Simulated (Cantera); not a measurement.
Cantera with NASA thermochemical tables; ideal gases at 1 bar, condensed phases pure. Values are per mole of reaction as written; species without (g) are pure solids or liquids, kept so even where they would boil at 1 bar.

Task: Between 300 and 1023 K, where is each reaction favourable under standard conditions?
- Cl₂(g) + 2 CsOH → 2 O(g) + 2 CsCl + H₂(g)

Result: 
- Cl₂(g) + 2 CsOH → 2 O(g) + 2 CsCl + H₂(g): ΔG° is 376 kJ at 300 K and 226 kJ at 1023 K; it stays positive (K < 1). ΔH° is 461 kJ and ΔS° 230 J/K at 1023 K.
